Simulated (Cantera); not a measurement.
Input: 1 mol CHF₃, 0.34 mol HCl, held at 75.0 Torr.

These are equilibrium values from Cantera (NASA tables, ideal gas, pure condensed phases), not measurements of a reactor. Candidate condensed phases: C, C₆H₆, C₇H₈, C₈H₁₈; 118 gas species. Gases not in the tables: C₂F₆ and larger saturated fluorocarbons. Equilibrium is a limit: real reactors are often held back by kinetics, nucleation or transport. All values below are at 2100 K.

Base state: HF 0.622, CF₄ 0.175, Cl 0.147, CF₂ 0.0324, F 0.0102, HCl 0.00739, CF₃ 0.00266, Cl₂ 0.00192 (mole fractions); condensed: C(graphite).

**Question.** What changes in the equilibrium state with this change: HCl from 0.34 to 0.019 mol?

**Answer.** 
```json
[
 {"species": "HF", "before": "0.622", "after": "0.644"},
 {"species": "CF₄", "before": "0.175", "after": "0.287"},
 {"species": "CF₂", "before": "0.0324", "after": "0.0415"},
 {"species": "Cl", "before": "0.147", "after": "0.0114"},
 {"species": "F", "before": "0.0102", "after": "0.0115"},
 {"species": "Cl₂", "before": "0.00192", "after": "1.14e-5"},
 {"species": "HCl", "before": "0.00739", "after": "0.000522"},
 {"species": "ClF", "before": "0.000238", "after": "2.07e-5"},
 {"species": "CClF₃", "before": "0.000846", "after": "9.44e-5"},
 {"species": "CF₃", "before": "0.00266", "after": "0.00385"},
 {"species": "C(graphite), mol", "before": "0.550", "after": "0.475"}
]
```
